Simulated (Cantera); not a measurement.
Feed: 1 mol Cu2O, 3.2 mol CH4, 4.2 mol N2, 0.95 mol CO, at 0.0100 bar.

Method: chemical equilibrium by Gibbs-energy minimisation in Cantera with the NASA 1993 tables (ideal gas, pure condensed phases). Candidate condensed phases: C, C6H6, C7H8, C8H18, Cu, CuO, Cu(OH)2, Cu2O, H2O; 139 gas species. Kinetics and transport are ignored.

x: gas mole fraction; n: condensed amount in mol.

| T (K) | x H2 | x N2 | x H | x CO | x Cu | x HCN | n C(graphite) | n Cu(l) |
|---|---|---|---|---|---|---|---|---|
| 1573 | 0.508 | 0.333 | 0.000290 | 0.155 | 0.00265 | 0.000711 | 2.19 | 1.97 |
| 1648 | 0.505 | 0.331 | … | 0.154 | … | … | 2.18 | 1.90 |
| 1723 | 0.497 | 0.326 | 0.00129 | 0.152 | 0.0213 | 0.00167 | 2.18 | 1.73 |
| 1798 | 0.480 | 0.315 | 0.00244 | 0.147 | 0.0529 | 0.00236 | 2.17 | 1.30 |
| 1873 | 0.443 | 0.291 | 0.00429 | 0.136 | 0.122 | 0.00310 | 2.15 | 0.247 |
| 1948 | 0.432 | 0.285 | 0.00743 | 0.134 | 0.136 | 0.00420 | 2.13 | 0 |
| 2023 | 0.428 | 0.284 | 0.0124 | 0.133 | 0.136 | 0.00562 | 2.10 | 0 |
| 2098 | 0.421 | 0.282 | 0.0200 | 0.133 | 0.136 | 0.00734 | 2.07 | 0 |
| 2173 | 0.412 | 0.279 | 0.0310 | 0.132 | 0.135 | 0.00935 | 2.02 | 0 |
| 2248 | 0.399 | 0.276 | 0.0464 | 0.131 | 0.134 | 0.0116 | 1.97 | 0 |
| 2323 | 0.382 | 0.271 | … | 0.130 | 0.133 | … | 1.91 | 0 |
| 2398 | 0.360 | 0.266 | 0.0945 | 0.128 | 0.131 | 0.0168 | 1.84 | 0 |
| 2473 | 0.333 | 0.259 | 0.129 | 0.125 | 0.129 | 0.0194 | 1.75 | 0 |
| 2548 | 0.301 | 0.251 | 0.170 | 0.123 | 0.126 | 0.0219 | 1.66 | 0 |

Q: Fill in the missing entries.

A: 
- 1648, x H: 0.000633
- 1648, x Cu: 0.00790
- 1648, x HCN: 0.00112
- 2323, x H: 0.0673
- 2323, x HCN: 0.0141
